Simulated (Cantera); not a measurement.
Input (Python, Cantera) and output of one run.

```python
import numpy as np
import cantera as ct

gas_names = """
    C2H2,acetylene CH3CL CH2CL2 CH4 CCL4 C2H4
""".split()
cond_names = """
    TiCL3(s) TiCL2(s) Ti(a) Ti(b) Ti(L)
""".split()


# ... load() reads the species with a 1 bar reference pressure and builds the phases ...
species = {s.name: s for s in load("nasa_gas.yaml", gas_names) + load("nasa_condensed.yaml", cond_names)}
# Each term lists the table entries of one substance; the one whose range holds T is used.
reactions = {
    'C2H2(g) + 2 CH3Cl(g) + 6 TiCl3 = 6 TiCl2 + 4 CH2Cl2(g)':
        [(-1, ['C2H2,acetylene']), (-2, ['CH3CL']), (-6, ['TiCL3(s)']), (6, ['TiCL2(s)']), (4, ['CH2CL2'])],
    'CH4(g) + 2 Ti + CCl4(g) = C2H4(g) + 2 TiCl2':
        [(-1, ['CH4']), (-2, ['Ti(a)', 'Ti(b)', 'Ti(L)']), (-1, ['CCL4']), (1, ['C2H4']), (2, ['TiCL2(s)'])],
}


def pick(names, T):
    return next(species[n] for n in names if species[n].thermo.min_temp <= T <= species[n].thermo.max_temp)


results = []
for label, terms in reactions.items():
    print(label)
    print("     T/K   dH/kJ  dS/(J/K)   dG/kJ   log10 K")
    for T in [573, 598, 623, 648, 673, 698, 723, 748, 773]:
        used = [(nu, pick(names, T)) for nu, names in terms]
        dH = sum(nu * s.thermo.h(T) for nu, s in used) / 1e6
        dS = sum(nu * s.thermo.s(T) for nu, s in used) / 1e3
        dG = dH - T * dS / 1e3
        logK = -dG * 1e6 / (ct.gas_constant * T * np.log(10))
        results.append((label, T, dH, dS, dG, logK, [s.name for _, s in used]))
        print(f"{T:8g} {dH:8.1f} {dS:8.1f} {dG:8.1f} {logK:8.2f}")
```

Result:

```
C2H2(g) + 2 CH3Cl(g) + 6 TiCl3 = 6 TiCl2 + 4 CH2Cl2(g)
     T/K   dH/kJ  dS/(J/K)   dG/kJ   log10 K
     573    776.2     58.9    742.5   -67.68
     598    775.4     57.4    741.0   -64.73
     623    774.6     56.1    739.6   -62.01
     648    773.9     55.0    738.2   -59.51
     673    773.2     54.0    736.9   -57.19
     698    772.6     53.1    735.5   -55.04
     723    772.0     52.3    734.2   -53.04
     748    771.5     51.6    732.9   -51.18
     773    771.0     50.9    731.6   -49.44
CH4(g) + 2 Ti + CCl4(g) = C2H4(g) + 2 TiCl2
     T/K   dH/kJ  dS/(J/K)   dG/kJ   log10 K
     573   -803.8   -154.0   -715.6    65.23
     598   -803.4   -153.3   -711.7    62.17
     623   -802.9   -152.5   -707.9    59.35
     648   -802.4   -151.8   -704.1    56.76
     673   -802.0   -151.0   -700.3    54.35
     698   -801.5   -150.3   -696.6    52.13
     723   -801.0   -149.6   -692.8    50.05
     748   -800.5   -148.9   -689.1    48.12
     773   -800.0   -148.3   -685.4    46.31
```

Cantera with NASA thermochemical tables; ideal gases at 1 bar, condensed phases pure. Condensed species are held in their standard states even where they would react or evaporate.
